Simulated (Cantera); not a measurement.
Predominance diagram of Fe at 1600 K against the partial pressures of O2 and H2O (log10, bar). Standard-state values (1 bar) from the NASA 1993 polynomials, evaluated with Cantera. Candidates: Fe(γ), FeO(s), Fe2O3(s), Fe3O4(s). Only these pure phases compete in this equilibrium. FeO: taken at fixed stoichiometry.

```
log p(H2O) \ log p(O2)
        columns: -11, -10.2, -9.4, -8.6, -7.9, -7.1, -6.3, -5.5, -4.7, -3.9, -3.1, -2.4, -1.6, -0.8, 0
      0  A A A A A A B B B B B B B C C
   -0.6  A A A A A A B B B B B B B C C
   -1.1  A A A A A A B B B B B B B C C
   -1.7  A A A A A A B B B B B B B C C
   -2.3  A A A A A A B B B B B B B C C
   -2.9  A A A A A A B B B B B B B C C
   -3.4  A A A A A A B B B B B B B C C
     -4  A A A A A A B B B B B B B C C
   -4.6  A A A A A A B B B B B B B C C
   -5.1  A A A A A A B B B B B B B C C
   -5.7  A A A A A A B B B B B B B C C
   -6.3  A A A A A A B B B B B B B C C
   -6.9  A A A A A A B B B B B B B C C
   -7.4  A A A A A A B B B B B B B C C
     -8  A A A A A A B B B B B B B C C
```

A: FeO(s); B: Fe3O4(s); C: Fe2O3(s).
